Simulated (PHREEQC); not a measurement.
0.32 mol of Quartz (SiO2) reacts with 1 kg of water at 80 °C by the database's rate law, with 2 m² per mol, salt factor 1. O2 is buffered at 0.21 atm. CO2 is held at log p = -0.5 (atm). No other solid was allowed to form.

Equilibrium calculation in PHREEQC: ion-association model, phreeqc.dat.

```csv
time (s),pH,dissolved Si (mol/kgw),SI of Quartz
20000,4.37,7.42e-8,-3.83
31700,4.37,___,-3.63
50200,4.37,___,-3.43
79600,4.37,2.95e-7,-3.23
126000,4.37,4.67e-7,-3.03
200000,4.37,___,-2.83
317000,4.37,1.17e-6,-2.63
502000,4.37,1.86e-6,-2.43
796000,4.37,___,-2.23
1260000,4.37,4.65e-6,-2.04
2000000,4.37,7.36e-6,-1.84
3170000,4.37,1.16e-5,-1.64
5020000,4.37,___,-1.44
7960000,4.37,___,-1.25
1.26e7,4.37,___,-1.05
2.00e7,4.37,6.90e-5,-0.86
```

Q: What belongs in the gaps?

A: 
- 31700, dissolved Si (mol/kgw): 1.18e-7
- 50200, dissolved Si (mol/kgw): 1.86e-7
- 200000, dissolved Si (mol/kgw): 7.41e-7
- 796000, dissolved Si (mol/kgw): 2.94e-6
- 5020000, dissolved Si (mol/kgw): 1.83e-5
- 7960000, dissolved Si (mol/kgw): 2.87e-5
- 1.26e7, dissolved Si (mol/kgw): 4.46e-5

Species that the database lacks are ignored. At this temperature some constants are extrapolated from 25 °C, and those without enthalpy data are left unchanged.
